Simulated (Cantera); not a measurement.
What does this Cantera script print?

```python
import numpy as np
import cantera as ct

gas = ct.Solution("gri30.yaml")


def delay(T, t_max=10):
    gas.TPX = T, 240000, {'C2H4': 1, 'O2': 3.41, 'N2': 12.8}
    reactor = ct.IdealGasConstPressureReactor(gas, clone=False)
    net = ct.ReactorNet([reactor])
    net.rtol, net.atol = 1e-8, 1e-16
    while net.time < t_max:
        t_old, T_old = net.time, reactor.T
        net.step()
        if reactor.T > T + 400:  # ignition: a rise of 400 K
            return t_old + (T + 400 - T_old) / (reactor.T - T_old) * (net.time - t_old)
    return np.nan


taus = []
for T in [1100, 1175, 1250, 1325, 1400, 1475, 1550, 1625, 1700, 1775]:
    taus.append(delay(T))
    print(f"T0 = {T:6g} K   tau = {taus[-1]:.4e} s")
```

It prints:

```
T0 =   1100 K   tau = 9.4199e-03 s
T0 =   1175 K   tau = 1.0480e-03 s
T0 =   1250 K   tau = 1.6542e-04 s
T0 =   1325 K   tau = 5.2414e-05 s
T0 =   1400 K   tau = 2.7632e-05 s
T0 =   1475 K   tau = 1.7706e-05 s
T0 =   1550 K   tau = 1.2508e-05 s
T0 =   1625 K   tau = 9.3719e-06 s
T0 =   1700 K   tau = 7.3042e-06 s
T0 =   1775 K   tau = 5.8545e-06 s
```

Model: GRI-Mech 3.0 (53 species, 325 reactions), integrated in Cantera. GRI-Mech 3.0 was tuned for natural gas; its chemistry of ethylene as a main component is partial and can be far from experiment. Where the delays flatten at high temperature, the 400 K rule measures the pace of heat release, not the induction time.
